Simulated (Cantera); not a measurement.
A closed system holds: 1 mol CH₃OH, 2.7 mol NH₃, 14 mol H₂, equilibrated at 2823.15 K and 32.3 Torr.

Method: chemical equilibrium by Gibbs-energy minimisation in Cantera with the NASA 1993 tables (ideal gas, pure condensed phases). Rates play no part.

```
species   before    after
-------  -------  -------
H          0.327    0.927
N₂        0.0504   0.0323
CO        0.0373   0.0239
H₂         0.585   0.0164
H₂O      1.67e-5  9.56e-9
HCN      1.68e-5  2.47e-7
N        4.49e-6  6.09e-5
```
Gas species are given as mole fractions.

What was changed between the two runs?
A) NH₃ from 2.7 to 0.021 mol
B) temperature from 2823.15 K to 2300 K
C) pressure from 32.3 Torr to 0.113 Torr
D) pressure from 32.3 Torr to 263 Torr

C, pressure from 32.3 Torr to 0.113 Torr
